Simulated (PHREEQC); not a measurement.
PHREEQC input (ion-association model, wateq4f.dat):

```
SOLUTION 1
  temp 40
  units mmol/kgw
  pH 7 charge
  F 43
  N(-3) 32
  Si 0.0057
END
```

Output (species under 1e-10 mol/kgw left out):

```
Initial solution 1.

-----------------------------Solution composition------------------------------

	Elements           Molality       Moles

	F                 4.300e-02   4.300e-02
	N(-3)             3.200e-02   3.200e-02
	Si                5.700e-06   5.700e-06

----------------------------Description of solution----------------------------

                                       pH  =   3.739      Charge balance
                                       pe  =   4.000
                        Activity of water  =   0.999
                 Ionic strength (mol/kgw)  =   3.222e-02
                       Mass of water (kg)  =   1.000e+00
                 Total alkalinity (eq/kg)  =  -1.100e-02
                       Temperature (°C)  =  40.00
                  Electrical balance (eq)  =  -6.556e-19
 Percent error, 100*(Cat-|An|)/(Cat+|An|)  =  -0.00
                               Iterations  =  10
                                  Total H  = 1.111514e+02
                                  Total O  = 5.550622e+01

----------------------------Distribution of species----------------------------

                                               Log       Log       Log    mole V
   Species          Molality    Activity  Molality  Activity     Gamma  cm³/mol

   H+              2.102e-04   1.825e-04    -3.677    -3.739    -0.061      0.00
   OH-             1.875e-10   1.567e-10    -9.727    -9.805    -0.078     (0)
   H2O             5.551e+01   9.987e-01     1.744    -0.001     0.000     18.16
F             4.300e-02
   F-              3.098e-02   2.590e-02    -1.509    -1.587    -0.078     (0)
   HF              9.290e-03   9.359e-03    -2.032    -2.029     0.003     (0)
   HF2-            1.217e-03   1.017e-03    -2.915    -2.993    -0.078     (0)
   H2F2            1.299e-04   1.309e-04    -3.886    -3.883     0.003     (0)
   SiF6-2          5.700e-06   2.922e-06    -5.244    -5.534    -0.290     (0)
N(-3)         3.200e-02
   NH4+            3.200e-02   2.694e-02    -1.495    -1.570    -0.075     (0)
   NH3             2.302e-07   2.302e-07    -6.638    -6.638     0.000     (0)
Si            5.700e-06
   SiF6-2          5.700e-06   2.922e-06    -5.244    -5.534    -0.290     (0)

------------------------------Saturation indices-------------------------------

  Phase               SI** log IAP   log K(313 K,   1 atm)

  Chalcedony       -7.28    -10.67   -3.39  SiO2
  Cristobalite     -7.27    -10.67   -3.39  SiO2
  H2(g)           -15.48    -18.69   -3.21  H2
  H2O(g)           -1.14     -0.00    1.14  H2O
  NH3(g)           -8.12     -6.64    1.48  NH3
  O2(g)           -47.41    -50.39   -2.98  O2
  Quartz           -6.90    -10.67   -3.77  SiO2
  Silicagel        -7.81    -10.67   -2.86  SiO2
  SiO2(a)          -8.07    -10.67   -2.59  SiO2

**For a gas, SI = log10(fugacity). Fugacity = pressure * phi / 1 atm.
  For ideal gases, phi = 1.
```

This is a speciation only: nothing precipitates in the calculation. Constants without temperature data keep their 25 °C values here. SiF6-2 is the database's only silicon fluoride. Rows of some solids may be left out of the saturation table. The pe isn't typed and stays at its default of 4, so the indices of metals, sulfur and redox gases mean little. Solids whose constants lack an enthalpy keep their 25 °C log K in the table.
